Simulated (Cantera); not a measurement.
Feed: 1 mol CCl4, 0.076 mol HCl, held at 1725 K.

Equilibrium computed with Cantera from the NASA thermochemical tables; the gas is ideal and each condensed phase is pure. Candidate condensed phases: C, C6H6, C7H8, C8H18; 91 gas species. Rates play no part.

log p: log10 of the partial pressure in bar; n: condensed amount in mol.

| P (Pa) | log p Cl | log p Cl2 | log p HCl | log p C2Cl2 | log p H | log p CCl4 | n C(graphite) |
|---|---|---|---|---|---|---|---|
| 1 | -5.01 | -8.70 | -6.73 | -12.76 | -9.30 | <-17 | 1.00 |
| 3.60 | -4.45 | -7.58 | -6.17 | -11.65 | -9.29 | <-16 | 1.000 |
| 13 | -3.90 | -6.47 | -5.61 | -10.54 | -9.29 | <-15 | 1.000 |
| 46 | ___ | ___ | ___ | ___ | -9.29 | ___ | 1.000 |
| 170 | -2.79 | -4.26 | -4.49 | -8.33 | -9.27 | -12.60 | 1.000 |
| 600 | -2.28 | -3.23 | -3.91 | -7.30 | -9.21 | -10.54 | 1.000 |
| 2200 | -1.79 | -2.27 | -3.29 | -6.33 | -9.07 | -8.61 | 1.000 |
| 7700 | ___ | ___ | ___ | ___ | ___ | ___ | 1.000 |
| 28000 | -1.03 | -0.75 | -2.07 | -4.82 | -8.61 | -5.57 | 1.000 |
| 100000 | -0.72 | -0.11 | -1.48 | -4.18 | -8.34 | -4.30 | 1.000 |

Some entries are withheld; supply them.


- 46, log p Cl: -3.35
- 46, log p Cl2: -5.38
- 46, log p HCl: -5.06
- 46, log p C2Cl2: -9.45
- 46, log p CCl4: -14.83
- 7700, log p Cl: -1.39
- 7700, log p Cl2: -1.46
- 7700, log p HCl: -2.68
- 7700, log p C2Cl2: -5.53
- 7700, log p H: -8.86
- 7700, log p CCl4: -7.00
